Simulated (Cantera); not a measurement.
# Reactions in the system N-O-V

Source: NASA polynomial tables (part measured, part estimated), evaluated in Cantera. Values are per mole of reaction as written; species without (g) are pure solids or liquids, kept so even where they would boil at 1 bar. VN, VO: taken at fixed stoichiometry.

3 V2O5 + N2O(g) → 2 NO2(g) + 6 VO2(g)

```
T (K)  ΔH° (kJ)  ΔS° (J/K)  ΔG° (kJ)  log10 K
-----  --------  ---------  --------  -------
1348     2881.9     1029.7    1494.0   -57.89
1448     2864.1     1016.9    1391.6   -50.20
1548     2846.3     1005.0    1290.5   -43.55
1648     2828.8      994.0    1190.6   -37.74
1748     2811.3      983.8    1091.7   -32.62
1848     2794.0      974.1     993.8   -28.09
1948     2776.8      965.0     896.9   -24.05
```

4 VO + N2O(g) → V2O5 + 2 VN

```json
[
 {"T (K)": "1348", "ΔH° (kJ)": "-278.4", "ΔS° (J/K)": "-107.3", "ΔG° (kJ)": "-133.7", "log10 K": "5.18"},
 {"T (K)": "1448", "ΔH° (kJ)": "-280.3", "ΔS° (J/K)": "-108.6", "ΔG° (kJ)": "-122.9", "log10 K": "4.43"},
 {"T (K)": "1548", "ΔH° (kJ)": "-282.6", "ΔS° (J/K)": "-110.2", "ΔG° (kJ)": "-112.0", "log10 K": "3.78"},
 {"T (K)": "1648", "ΔH° (kJ)": "-285.4", "ΔS° (J/K)": "-111.9", "ΔG° (kJ)": "-100.9", "log10 K": "3.20"},
 {"T (K)": "1748", "ΔH° (kJ)": "-288.6", "ΔS° (J/K)": "-113.9", "ΔG° (kJ)": "-89.6", "log10 K": "2.68"},
 {"T (K)": "1848", "ΔH° (kJ)": "-292.3", "ΔS° (J/K)": "-115.9", "ΔG° (kJ)": "-78.1", "log10 K": "2.21"},
 {"T (K)": "1948", "ΔH° (kJ)": "-296.4", "ΔS° (J/K)": "-118.1", "ΔG° (kJ)": "-66.4", "log10 K": "1.78"}
]
```
